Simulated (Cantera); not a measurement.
Input (Python, Cantera) and output of one run.

```python
import numpy as np
import cantera as ct

gas_names = """
    C CCL CCL2 CCL3 CCL4 CH CHCL CHCL3 CH2 CH2CL2 CH3 CH3CL CH4 C2 C2CL2 C2CL4 C2CL6 C2H C2HCL
    C2H2,acetylene C2H2,vinylidene C2H3,vinyl C2H4 C2H5 C2H6 C3 C3H3,propargyl C3H4,allene C3H4,propyne
    C3H4,cyclo- C3H5,allyl C3H6,propylene C3H6,cyclo- C3H7,n-propyl C3H7,i-propyl C3H8 C4 C4H2
    C4H4,1,3-cyclo- C4H6,butadiene C4H6,2-butyne C4H6,cyclo- C4H8,1-butene C4H8,cis2-buten
    C4H8,tr2-butene C4H8,isobutene C4H8,cyclo- C4H9,n-butyl C4H9,i-butyl C4H9,s-butyl C4H9,t-butyl
    C4H10,isobutane C4H10,n-butane C5 C5H6,1,3cyclo- C5H8,cyclo- C5H10,1-pentene C5H10,cyclo-
    C5H11,pentyl C5H11,t-pentyl C5H12,n-pentane C5H12,i-pentane CH3C(CH3)2CH3 C6H2 C6H5,phenyl C6H6
    C6H10,cyclo- C6H12,1-hexene C6H12,cyclo- C6H13,n-hexyl C7H7,benzyl C7H8 C7H14,1-heptene
    C7H15,n-heptyl C7H16,n-heptane C8H8,styrene C8H10,ethylbenz C8H16,1-octene C8H17,n-octyl
    C8H18,isooctane C8H18,n-octane C9H19,n-nonyl C10H8,naphthale C10H21,n-decyl C12H9,o-bipheny
    C12H10,bipheny CL CL2 H HCL H2
""".split()
cond_names = """
    C(gr) C6H6(L) C7H8(L) C8H18(L),n-octa
""".split()


def load(file, names, dense=False):
    # The tables refer to 1 bar. Condensed volumes are neglected.
    table = {s.name: s for s in ct.Species.list_from_file(file)}
    out = []
    for n in names:
        d = dict(table[n].input_data)
        d["thermo"] = dict(d["thermo"], **{"reference-pressure": 1e5})
        if dense:
            d["equation-of-state"] = {"model": "constant-volume", "density": "1e6 g/cm^3"}
        out.append(ct.Species.from_dict(d))
    return out


gas = ct.Solution(thermo="ideal-gas", species=load("nasa_gas.yaml", gas_names))
cond = {s.name: ct.Solution(thermo="fixed-stoichiometry", species=[s], name=s.name)
        for s in load("nasa_condensed.yaml", cond_names, dense=True)}
atoms = {
    'CCl4': {'C': 1, 'CL': 4},
    'CH4': {'C': 1, 'H': 4},
    'H2': {'H': 2},
}
top_T = {'C(gr)': 4500}  # K; cautious upper limits of use, not melting points


def equilibrate(T, P, feed):
    n = {}
    for name, mol in feed.items():
        for a, k in atoms[name].items():
            n[a] = n.get(a, 0.0) + k * mol
    gas.TPX = T, P, n
    mass = sum(n.values()) * gas.mean_molecular_weight
    gas.equilibrate("TP")
    valid = [c for c in cond.values() if c.min_temp <= T <= top_T.get(c.name, c.max_temp)]
    mix = ct.Mixture([(gas, mass / gas.mean_molecular_weight)] + [(c, 0.0) for c in valid])
    mix.T, mix.P = T, P
    mix.equilibrate("TP", solver="vcs", rtol=1e-11, max_steps=5000)
    return mix


results = []
feed = {'CCl4': 1, 'CH4': 1.4, 'H2': 0.095}  # mol
P = 10000  # Pa
for T in [1723, 1923, 2123, 2323, 2523, 2723, 2923, 3123]:
    mix = equilibrate(T, P, feed)
    results.append((T, P, feed, dict(zip(mix.species_names, mix.species_moles))))

top = {s: max(r[3][s] / sum(r[3][g] for g in gas_names) for r in results) for s in gas_names}
cols = sorted((s for s in top if top[s] > 1e-06), key=lambda s: -top[s])[:9]
seen = [c for c in cond_names if any(r[3].get(c, 0) > 1e-12 for r in results)]
print("log10 of partial pressures in bar; condensed amounts in mol")
print(f"{'T/K':>10s}" + "".join(f"{s[:9]:>10s}" for s in cols + seen))
for T, P, feed, n in results:
    ng = sum(n[g] for g in gas_names)
    print(f"{T:10.4g}" + "".join(f"{np.log10(max(n[s] / ng * P / 1e5, 1e-99)):10.3f}" for s in cols)
          + "".join(f"{n.get(c, 0):10.4g}" for c in seen))
```

Result:

```
log10 of partial pressures in bar; condensed amounts in mol
       T/K       HCL        CL         H        H2 C2H2,acet        C3       C2H         C        C2     C(gr)
      1723    -1.088    -4.070    -4.608    -1.738    -5.781   -14.010   -10.857   -13.528   -15.097       2.4
      1923    -1.091    -3.373    -3.894    -1.736    -5.081   -11.415    -9.085   -11.266   -12.492     2.399
      2123    -1.100    -2.815    -3.311    -1.731    -4.512    -9.320    -7.648    -9.433   -10.384     2.397
      2323    -1.124    -2.371    -2.823    -1.720    -4.035    -7.594    -6.458    -7.917    -8.644      2.39
      2523    -1.175    -2.028    -2.410    -1.708    -3.632    -6.150    -5.457    -6.643    -7.183     2.374
      2723    -1.264    -1.775    -2.063    -1.710    -3.302    -4.924    -4.611    -5.557    -5.941     2.335
      2923    -1.404    -1.601    -1.782    -1.750    -3.056    -3.872    -3.902    -4.622    -4.872     2.237
      3123    -1.612    -1.496    -1.574    -1.861    -2.918    -2.960    -3.323    -3.807    -3.942     1.867
```

Equilibrium computed with Cantera from the NASA thermochemical tables; the gas is ideal and each condensed phase is pure. The tables' values for CCl are old estimates; treat these amounts as uncertain.
